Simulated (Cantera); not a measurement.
Charge: 1 mol SiO2, 17 mol H2.

Method: chemical equilibrium by Gibbs-energy minimisation in Cantera with the NASA 1993 tables (ideal gas, pure condensed phases). Candidate condensed phases: H2O, Si, SiO2; 18 gas species. The tables hold silica as quartz up to 1696 K and as liquid above; real silica turns to tridymite and cristobalite and melts near 1996 K. Kinetics and transport are ignored.

**Question.** What condenses at these points (T in °C, P in Pa): (1177, 130); (1527, 10); (1377, 22000); (1327, 280000); (1227, 1000000)?

**Answer.** 
```csv
T (°C),P in Pa,condensed phases,Si condensed (%)
1177,130,SiO2,99.1
1527,10,gas only,0.0
1377,22000,SiO2,98.9
1327,280000,SiO2,99.8
1227,1000000,SiO2,100.0
```
